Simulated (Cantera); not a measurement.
Cantera run, input and output.

```python
import numpy as np
import cantera as ct

gas = ct.Solution("gri30.yaml")
gas.TPX = 1073, 101325, {'C2H4': 0.0079, 'O2': 0.0028, 'N2': 1}
reactor = ct.IdealGasConstPressureReactor(gas, energy="off", clone=False)
net = ct.ReactorNet([reactor])
net.rtol, net.atol = 1e-08, 1e-18
show = ['C2H4', 'O2', 'C2H', 'H2O2', 'CH3', 'NO2']
times = np.geomspace(0.0003, 6, 10)

steps = ct.SolutionArray(gas, extra=["t"])
rows = []
print(f"{'t/s':>10s}{'T/K':>9s}{'P/Pa':>11s}" + "".join(f"{s:>11s}" for s in show))
for t in times:
    while net.time < t:
        t_next = net.step()
        steps.append(gas.state, t=t_next)
    rows.append([np.interp(t, steps.t, y) for y in (steps.T, steps.P, *steps(*show).X.T)])
    print(f"{t:10.3e}{rows[-1][0]:9.1f}{rows[-1][1]:11.4g}" + "".join(f"{x:11.3e}" for x in rows[-1][2:]))
rate = np.gradient(steps.T, steps.t)
print("integrator steps:", len(steps.t))
if steps.T.max() > steps.T[0] + 200:
    print(f"time of steepest temperature rise: {steps.t[rate.argmax()]:.4e} s")
gas.TPX = 1073, 101325, {'C2H4': 0.0079, 'O2': 0.0028, 'N2': 1}
gas.equilibrate("TP")
print(f"equilibrium (TP): T = {gas.T:.1f} K  " + "  ".join(f"{s} {gas[s].X[0]:.3e}" for s in show))
```

Output:

```
       t/s      T/K       P/Pa       C2H4         O2        C2H       H2O2        CH3        NO2
 3.000e-04   1073.0  1.013e+05  7.816e-03  2.770e-03  7.723e-25  1.371e-23  4.991e-14  4.984e-34
 9.016e-04   1073.0  1.013e+05  7.816e-03  2.770e-03  8.577e-24  2.489e-21  4.014e-13  3.275e-32
 2.710e-03   1073.0  1.013e+05  7.816e-03  2.770e-03  2.744e-22  1.541e-18  6.876e-12  1.581e-29
 8.143e-03   1073.0  1.013e+05  7.816e-03  2.770e-03  6.869e-19  9.882e-13  5.138e-09  1.117e-23
 2.447e-02   1073.0  1.013e+05  6.146e-03  1.330e-03  4.482e-11  5.895e-07  1.064e-05  1.121e-11
 7.355e-02   1073.0  1.013e+05  5.180e-03  4.142e-04  1.196e-11  3.125e-08  4.210e-06  5.385e-12
 2.210e-01   1073.0  1.013e+05  4.689e-03  9.358e-05  2.654e-12  1.903e-09  1.385e-06  1.024e-12
 6.643e-01   1073.0  1.013e+05  4.356e-03  1.783e-05  8.194e-13  1.667e-10  3.749e-07  1.769e-13
 1.996e+00   1073.0  1.013e+05  4.041e-03  3.025e-06  3.774e-13  1.627e-11  1.132e-07  2.928e-14
 6.000e+00   1073.0  1.013e+05  3.671e-03  3.114e-07  2.231e-13  1.027e-12  4.659e-08  2.857e-15
integrator steps: 1741
equilibrium (TP): T = 1073.0 K  C2H4 1.939e-04  O2 2.344e-32  C2H 3.086e-15  H2O2 1.191e-33  CH3 1.272e-08  NO2 2.781e-37
```

Cantera simulation using GRI-Mech 3.0 (53 species, 325 reactions); the numbers are that mechanism's predictions, not measurements. GRI-Mech 3.0 was tuned for natural gas; its chemistry of ethylene as a main component is partial and can be far from experiment. GRI-Mech 3.0 stops at C3 and has no aromatics, soot or wall deposition, so with more carbon than oxygen in the feed, carbon stays in small species such as C2H2 where larger ones or solid carbon would form.
